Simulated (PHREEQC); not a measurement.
## Metal-bearing waste water: an equilibrium model

Consider water at 40 °C with 0.0028 mol/kgw ZnSO4, 0.00043 mol/kgw CaCl2, 0.00034 mol/kgw H2SO4 and 0.26 mol/kgw Na2SO4. Closed to the air; pH follows from the charge balance.

The numbers come from PHREEQC with the ion-association model, wateq4f.dat.

Q: Give the saturation index SI = log(IAP/K) of Gypsum (CaSO4:2H2O), Goslarite (ZnSO4:7H2O), Halite (NaCl), Mirabilite (Na2SO4:10H2O), before anything precipitates. Which could form?

A: Gypsum -1.29; Goslarite -3.50; Halite -5.40; Mirabilite -2.12. All of them are undersaturated. (pH 4.08.)

At this temperature some constants are extrapolated from 25 °C, and those without enthalpy data are left unchanged.

A positive SI says that a solid can form, not how fast.
